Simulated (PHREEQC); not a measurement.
0.015 g of hydrous ferric oxide (600 m²/g; 0.2 weak and 0.005 strong sites per Fe, Dzombak-Morel constants, diffuse double layer) in 1 kg of water with 0.005 mol/kgw of an inert sodium salt and 2.9e-06 mol NaH2PO4, 7.6e-06 mol Na2HAsO4 and 3.5e-07 mol NaAsO2, at 25 °C; the pH is set by adding NaOH or the inert anion's acid. No oxygen is let in. No CO2 enters from the air. Nothing may precipitate in this run.

Model: ion-association model, wateq4f.dat, run in PHREEQC.

Question: Predict P sorbed (%), As sorbed (%), surface charge σ (C/m²) at pH = 5, 6.5, 7, 8, 12.

Answer: 
```csv
pH,P sorbed (%),As sorbed (%),surface charge σ (C/m²)
5,99.8,98.4,0.040
6.5,96.3,97.9,0.006
7,87.5,96.1,0.002
8,29.9,72.4,-0.006
12,0.0,0.0,-0.215
```

Species that the database lacks are ignored. H3PO4, which wateq4f.dat lacks, is added to it with the constant of phreeqc.dat.
